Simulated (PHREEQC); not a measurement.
PHREEQC input (ion-association model, phreeqc.dat):

```
SOLUTION 1
  temp 25
  units mg/kgw
  pH 2.97
  pe 12.6
  Na 470
  K 40.1
  Ca 453
  Mg 54.9
  Cl 613
  S(6) 1630 as SO4
  Zn 0.37
  B 0.0619
  Li 0.348
  Fe(3) 9.51
  Sr 0.751
  Al 5.42
END
```

Output (species under 1e-12 mol/kgw left out):

```
Initial solution 1.

-----------------------------Solution composition------------------------------

	Elements           Molality       Moles

	Al                2.009e-04   2.009e-04
	B                 5.726e-06   5.726e-06
	Ca                1.130e-02   1.130e-02
	Cl                1.729e-02   1.729e-02
	Fe(3)             1.703e-04   1.703e-04
	K                 1.026e-03   1.026e-03
	Li                5.015e-05   5.015e-05
	Mg                2.258e-03   2.258e-03
	Na                2.044e-02   2.044e-02
	S(6)              1.697e-02   1.697e-02
	Sr                8.571e-06   8.571e-06
	Zn                5.660e-06   5.660e-06

----------------------------Description of solution----------------------------

                                       pH  =   2.970
                                       pe  =  12.600
    Specific Conductance (µS/cm,  25°C)  = 4671
                        Density (g/cm³)  =   0.99995
                               Volume (L)  =   1.00333
                        Activity of water  =   0.999
                 Ionic strength (mol/kgw)  =   6.303e-02
                       Mass of water (kg)  =   1.000e+00
                 Total alkalinity (eq/kg)  =  -2.246e-03
                       Temperature (°C)  =  25.00
                  Electrical balance (eq)  =   4.615e-04
 Percent error, 100*(Cat-|An|)/(Cat+|An|)  =   0.55
                               Iterations  =   9
                                  Total H  = 1.110144e+02
                                  Total O  = 5.557414e+01

----------------------------Distribution of species----------------------------

                                               Log       Log       Log    mole V
   Species          Molality    Activity  Molality  Activity     Gamma  cm³/mol

   H+              1.269e-03   1.072e-03    -2.897    -2.970    -0.073      0.00
   OH-             1.186e-11   9.435e-12   -10.926   -11.025    -0.099     -3.83
   H2O             5.551e+01   9.989e-01     1.744    -0.000     0.000     18.07
Al            2.009e-04
   AlSO4+          1.441e-04   1.162e-04    -3.841    -3.935    -0.093     (0)
   Al+3            3.395e-05   7.403e-06    -4.469    -5.131    -0.661    -41.29
   Al(SO4)2-       2.263e-05   1.825e-05    -4.645    -4.739    -0.093     (0)
   AlOH+2          1.550e-07   6.855e-08    -6.810    -7.164    -0.354    -27.22
   AlHSO4+2        2.594e-08   1.104e-08    -7.586    -7.957    -0.371     (0)
   Al(OH)2+        6.142e-10   5.008e-10    -9.212    -9.300    -0.089     (0)
B             5.726e-06
   H3BO3           5.726e-06   5.810e-06    -5.242    -5.236     0.006     39.23
   H2BO3-          3.863e-12   3.120e-12   -11.413   -11.506    -0.093     (0)
Ca            1.130e-02
   Ca+2            8.130e-03   3.613e-03    -2.090    -2.442    -0.352    -17.56
   CaSO4           3.144e-03   3.190e-03    -2.503    -2.496     0.006      7.50
   CaHSO4+         2.782e-05   2.247e-05    -4.556    -4.648    -0.093     (0)
Cl            1.729e-02
   Cl-             1.729e-02   1.381e-02    -1.762    -1.860    -0.097     18.28
   FeCl+2          1.695e-06   7.353e-07    -5.771    -6.134    -0.363     (0)
   ZnCl+           7.277e-08   5.830e-08    -7.138    -7.234    -0.096    -13.98
   FeCl2+          5.590e-08   4.537e-08    -7.253    -7.343    -0.091     (0)
   ZnCl2           8.311e-10   8.433e-10    -9.080    -9.074     0.006    102.03
   FeCl3           6.176e-11   6.267e-11   -10.209   -10.203     0.006     (0)
   ZnCl3-          1.631e-11   1.307e-11   -10.787   -10.884    -0.096     16.71
Fe(3)         1.703e-04
   FeSO4+          1.182e-04   9.597e-05    -3.927    -4.018    -0.091     (0)
   FeOH+2          2.445e-05   1.061e-05    -4.612    -4.974    -0.363     (0)
   Fe(SO4)2-       1.290e-05   1.042e-05    -4.889    -4.982    -0.093     (0)
   Fe+3            8.084e-06   1.763e-06    -5.092    -5.754    -0.661     (0)
   Fe(OH)2+        4.016e-06   3.275e-06    -5.396    -5.485    -0.089     (0)
   FeCl+2          1.695e-06   7.353e-07    -5.771    -6.134    -0.363     (0)
   FeHSO4+2        6.467e-07   2.754e-07    -6.189    -6.560    -0.371     (0)
   Fe2(OH)2+4      9.219e-08   3.030e-09    -7.035    -8.519    -1.483     (0)
   FeCl2+          5.590e-08   4.537e-08    -7.253    -7.343    -0.091     (0)
   Fe3(OH)4+5      4.308e-10   2.073e-12    -9.366   -11.683    -2.318     (0)
   Fe(OH)3         3.876e-10   3.933e-10    -9.412    -9.405     0.006     (0)
   FeCl3           6.176e-11   6.267e-11   -10.209   -10.203     0.006     (0)
K             1.026e-03
   K+              9.917e-04   7.906e-04    -3.004    -3.102    -0.098      9.19
   KSO4-           3.382e-05   2.758e-05    -4.471    -4.559    -0.089     34.31
Li            5.015e-05
   Li+             4.908e-05   4.029e-05    -4.309    -4.395    -0.086     -1.20
   LiSO4-          1.076e-06   8.732e-07    -5.968    -6.059    -0.091     (0)
Mg            2.258e-03
   Mg+2            1.481e-03   6.774e-04    -2.829    -3.169    -0.340    -21.26
   MgSO4           7.771e-04   7.884e-04    -3.110    -3.103     0.006      5.84
   MgOH+           2.778e-12   2.293e-12   -11.556   -11.640    -0.083     (0)
Na            2.044e-02
   Na+             1.995e-02   1.619e-02    -1.700    -1.791    -0.091     -1.18
   NaSO4-          4.941e-04   4.029e-04    -3.306    -3.395    -0.089     15.70
S(6)          1.697e-02
   SO4-2           1.151e-02   4.965e-03    -1.939    -2.304    -0.365     15.34
   CaSO4           3.144e-03   3.190e-03    -2.503    -2.496     0.006      7.50
   MgSO4           7.771e-04   7.884e-04    -3.110    -3.103     0.006      5.84
   HSO4-           6.403e-04   5.173e-04    -3.194    -3.286    -0.093     40.48
   NaSO4-          4.941e-04   4.029e-04    -3.306    -3.395    -0.089     15.70
   AlSO4+          1.441e-04   1.162e-04    -3.841    -3.935    -0.093     (0)
   FeSO4+          1.182e-04   9.597e-05    -3.927    -4.018    -0.091     (0)
   KSO4-           3.382e-05   2.758e-05    -4.471    -4.559    -0.089     34.31
   CaHSO4+         2.782e-05   2.247e-05    -4.556    -4.648    -0.093     (0)
   Al(SO4)2-       2.263e-05   1.825e-05    -4.645    -4.739    -0.093     (0)
   Fe(SO4)2-       1.290e-05   1.042e-05    -4.889    -4.982    -0.093     (0)
   SrSO4           2.563e-06   2.601e-06    -5.591    -5.585     0.006     24.24
   ZnSO4           1.799e-06   1.825e-06    -5.745    -5.739     0.006     21.71
   LiSO4-          1.076e-06   8.732e-07    -5.968    -6.059    -0.091     (0)
   FeHSO4+2        6.467e-07   2.754e-07    -6.189    -6.560    -0.371     (0)
   Zn(SO4)2-2      1.730e-07   7.366e-08    -6.762    -7.133    -0.371    -11.85
   AlHSO4+2        2.594e-08   1.104e-08    -7.586    -7.957    -0.371     (0)
Sr            8.571e-06
   Sr+2            6.008e-06   2.686e-06    -5.221    -5.571    -0.350    -17.24
   SrSO4           2.563e-06   2.601e-06    -5.591    -5.585     0.006     24.24
Zn            5.660e-06
   Zn+2            3.614e-06   1.568e-06    -5.442    -5.805    -0.363    -24.80
   ZnSO4           1.799e-06   1.825e-06    -5.745    -5.739     0.006     21.71
   Zn(SO4)2-2      1.730e-07   7.366e-08    -6.762    -7.133    -0.371    -11.85
   ZnCl+           7.277e-08   5.830e-08    -7.138    -7.234    -0.096    -13.98
   ZnCl2           8.311e-10   8.433e-10    -9.080    -9.074     0.006    102.03
   ZnCl3-          1.631e-11   1.307e-11   -10.787   -10.884    -0.096     16.71
   ZnOH+           1.984e-12   1.603e-12   -11.702   -11.795    -0.093     (0)

------------------------------Saturation indices-------------------------------

  Phase               SI** log IAP   log K(298 K,   1 atm)

  Al(OH)3(a)       -7.02      3.78   10.80  Al(OH)3
  Alunite          -3.88     -5.28   -1.40  KAl3(SO4)2(OH)6
  Celestite        -1.22     -7.87   -6.66  SrSO4
  Fe(OH)3(a)       -1.74      3.15    4.89  Fe(OH)3
  Gibbsite         -4.33      3.78    8.11  Al(OH)3
  Goethite          4.16      3.16   -1.00  FeOOH
  Gypsum           -0.17     -4.75   -4.58  CaSO4:2H2O
  H2(g)           -31.19    -34.29   -3.10  H2
  H2O(g)           -1.50     -0.00    1.50  H2O
  Halite           -5.22     -3.65    1.57  NaCl
  Hematite         10.32      6.31   -4.01  Fe2O3
  Jarosite-K        2.06     -7.15   -9.21  KFe3(SO4)2(OH)6
  O2(g)           -20.91    -23.80   -2.89  O2
  Sylvite          -5.86     -4.96    0.90  KCl
  Zn(OH)2(e)      -11.37      0.13   11.50  Zn(OH)2

**For a gas, SI = log10(fugacity). Fugacity = pressure * phi / 1 atm.
  For ideal gases, phi = 1.
```

No solid was allowed to form. The solution is supersaturated, for example in Jarosite-K, Hematite (slow to form), so a real one may precipitate; this is no full list. Rows of some solids may be left out of the saturation table.
